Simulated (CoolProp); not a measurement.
Vapour-liquid equilibrium of R134a (1) + CF3OCH3 (HFE-143m) (2) at 282.6 K; x and y are mole fractions of (1).

Computed with CoolProp (multi-fluid Helmholtz-energy mixture model, Tillner-Roth 1994 and Akasaka 2012; pair parameters Bell 2016).

Task: Give the bubble pressure and the first vapour's composition at x = 0.05, 0.65, 0.8. Is there an azeotrope?

Result: x = 0.05: 0.3585 MPa, y = 0.059; x = 0.65: 0.3941 MPa, y = 0.673; x = 0.8: 0.4002 MPa, y = 0.813. No azeotrope shows between x = 0.05 and 0.95.

Pair parameters are fitted to limited data, so mixtures are less certain than the pure fluids.
